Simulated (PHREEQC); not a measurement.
PHREEQC input (ion-association model, wateq4f.dat):

```
SOLUTION 1
  temp 25
  units mol/kgw
  pH 7 charge
  N(5) 0.03
  Pb 0.015
  S(6) 0.260063
  Mg 0.26
  Cl 0.21
  Na 0.21
END
```

Output (species under 1e-12 mol/kgw left out):

```
Initial solution 1.

-----------------------------Solution composition------------------------------

	Elements           Molality       Moles

	Cl                2.100e-01   2.100e-01
	Mg                2.600e-01   2.600e-01
	N(5)              3.000e-02   3.000e-02
	Na                2.100e-01   2.100e-01
	Pb                1.500e-02   1.500e-02
	S(6)              2.601e-01   2.601e-01

----------------------------Description of solution----------------------------

                                       pH  =   4.503      Charge balance
                                       pe  =   4.000
                        Activity of water  =   0.986
                 Ionic strength (mol/kgw)  =   6.869e-01
                       Mass of water (kg)  =   1.000e+00
                 Total alkalinity (eq/kg)  =  -1.260e-04
                       Temperature (°C)  =  25.00
                  Electrical balance (eq)  =   2.850e-14
 Percent error, 100*(Cat-|An|)/(Cat+|An|)  =   0.00
                               Iterations  =  14
                                  Total H  = 1.110126e+02
                                  Total O  = 5.663647e+01

----------------------------Distribution of species----------------------------

                                               Log       Log       Log    mole V
   Species          Molality    Activity  Molality  Activity     Gamma  cm³/mol

   H+              4.160e-05   3.137e-05    -4.381    -4.503    -0.123      0.00
   OH-             5.179e-10   3.146e-10    -9.286    -9.502    -0.216     (0)
   H2O             5.551e+01   9.861e-01     1.744    -0.006     0.000     18.07
Cl            2.100e-01
   Cl-             2.041e-01   1.270e-01    -0.690    -0.896    -0.206     (0)
   PbCl+           4.405e-03   3.295e-03    -2.356    -2.482    -0.126     (0)
   PbCl2           5.662e-04   6.632e-04    -3.247    -3.178     0.069     (0)
   PbCl3-          8.943e-05   6.690e-05    -4.049    -4.175    -0.126     (0)
   PbCl4-2         1.298e-05   4.067e-06    -4.887    -5.391    -0.504     (0)
Mg            2.600e-01
   MgSO4           1.325e-01   1.552e-01    -0.878    -0.809     0.069     (0)
   Mg+2            1.275e-01   3.679e-02    -0.895    -1.434    -0.540     (0)
   MgOH+           5.967e-09   4.199e-09    -8.224    -8.377    -0.153     (0)
N(5)          3.000e-02
   NO3-            2.978e-02   1.743e-02    -1.526    -1.759    -0.233     (0)
   PbNO3+          2.246e-04   1.680e-04    -3.649    -3.775    -0.126     (0)
Na            2.100e-01
   Na+             1.919e-01   1.356e-01    -0.717    -0.868    -0.151     (0)
   NaSO4-          1.813e-02   1.223e-02    -1.742    -1.913    -0.171     (0)
Pb            1.500e-02
   PbSO4           5.631e-03   6.596e-03    -2.249    -2.181     0.069     (0)
   PbCl+           4.405e-03   3.295e-03    -2.356    -2.482    -0.126     (0)
   Pb+2            2.081e-03   6.518e-04    -2.682    -3.186    -0.504     (0)
   Pb(SO4)2-2      1.989e-03   6.230e-04    -2.701    -3.205    -0.504     (0)
   PbCl2           5.662e-04   6.632e-04    -3.247    -3.178     0.069     (0)
   PbNO3+          2.246e-04   1.680e-04    -3.649    -3.775    -0.126     (0)
   PbCl3-          8.943e-05   6.690e-05    -4.049    -4.175    -0.126     (0)
   PbCl4-2         1.298e-05   4.067e-06    -4.887    -5.391    -0.504     (0)
   PbOH+           5.339e-07   3.994e-07    -6.273    -6.399    -0.126     (0)
   Pb2OH+3         7.941e-08   5.828e-09    -7.100    -8.234    -1.134     (0)
   Pb(OH)2         4.170e-12   4.884e-12   -11.380   -11.311     0.069     (0)
S(6)          2.601e-01
   MgSO4           1.325e-01   1.552e-01    -0.878    -0.809     0.069     (0)
   SO4-2           9.971e-02   1.800e-02    -1.001    -1.745    -0.744     (0)
   NaSO4-          1.813e-02   1.223e-02    -1.742    -1.913    -0.171     (0)
   PbSO4           5.631e-03   6.596e-03    -2.249    -2.181     0.069     (0)
   Pb(SO4)2-2      1.989e-03   6.230e-04    -2.701    -3.205    -0.504     (0)
   HSO4-           8.502e-05   5.490e-05    -4.070    -4.260    -0.190     (0)

------------------------------Saturation indices-------------------------------

  Phase               SI** log IAP   log K(298 K,   1 atm)

  Anglesite         2.86     -4.93   -7.79  PbSO4
  Brucite          -9.28      7.56   16.84  Mg(OH)2
  Cotunnite        -0.21     -4.98   -4.77  PbCl2
  Epsomite         -1.08     -3.22   -2.14  MgSO4:7H2O
  H2(g)           -17.01    -20.16   -3.15  H2
  H2O(g)           -1.52     -0.01    1.51  H2O
  Halite           -3.35     -1.76    1.58  NaCl
  Larnakite         1.16      0.88   -0.28  PbO:PbSO4
  Litharge         -6.91      5.81   12.72  PbO
  Massicot         -7.10      5.81   12.91  PbO
  Minium          -39.24     34.45   73.69  Pb3O4
  Mirabilite       -2.43     -3.54   -1.11  Na2SO4:10H2O
  O2(g)           -49.19    -52.08   -2.89  O2
  Pb(OH)2          -2.34      5.81    8.15  Pb(OH)2
  Pb2O(OH)2       -14.58     11.62   26.20  PbO:Pb(OH)2
  Pb2O3           -32.41     28.63   61.04  Pb2O3
  Pb3O2SO4         -3.70      6.70   10.40  PbSO4:2PbO
  Pb4(OH)6SO4      -8.60     12.50   21.10  Pb4(OH)6SO4
  Pb4O3SO4         -9.59     12.51   22.10  PbSO4:3PbO
  PbMetal         -15.46    -11.19    4.27  Pb
  PbO:0.3H2O       -7.17      5.81   12.98  PbO:0.33H2O
  Plattnerite     -26.48     22.82   49.30  PbO2
  Thenardite       -3.30     -3.48   -0.18  Na2SO4

**For a gas, SI = log10(fugacity). Fugacity = pressure * phi / 1 atm.
  For ideal gases, phi = 1.
```

Precipitation was switched off in this run. Examples of supersaturated solids here: Anglesite, Larnakite. Others may be too. Species that the database lacks are ignored. Rows of some solids may be left out of the saturation table. The pe isn't typed and stays at its default of 4, so the indices of metals, sulfur and redox gases mean little.
